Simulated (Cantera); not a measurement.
Source: NASA polynomial tables (part measured, part estimated), evaluated in Cantera. Values are per mole of reaction as written; species without (g) are pure solids or liquids, kept so even where they would boil at 1 bar.

2 HgO + 2 H(g) → H₂O₂(g) + 2 Hg(g)

```csv
T (K),ΔH° (kJ),ΔS° (J/K),ΔG° (kJ),log10 K
550,-280.7,183.7,-381.8,36.26
600,-283.4,179.0,-390.8,34.02
650,[?],[?],[?],[?]
700,-289.0,170.4,-408.3,30.47
750,-291.8,166.6,-416.7,29.02
800,-294.6,162.9,-425.0,27.75
850,[?],[?],[?],[?]
900,-300.3,156.2,-440.9,25.59
950,-303.1,153.2,-448.6,24.67
1000,[?],[?],[?],[?]
```

**Question.** Complete the blanks.

**Answer.** 
- 650, ΔH° (kJ): -286.2
- 650, ΔS° (J/K): 174.6
- 650, ΔG° (kJ): -399.7
- 650, log10 K: 32.12
- 850, ΔH° (kJ): -297.5
- 850, ΔS° (J/K): 159.5
- 850, ΔG° (kJ): -433.0
- 850, log10 K: 26.61
- 1000, ΔH° (kJ): -305.9
- 1000, ΔS° (J/K): 150.3
- 1000, ΔG° (kJ): -456.2
- 1000, log10 K: 23.83
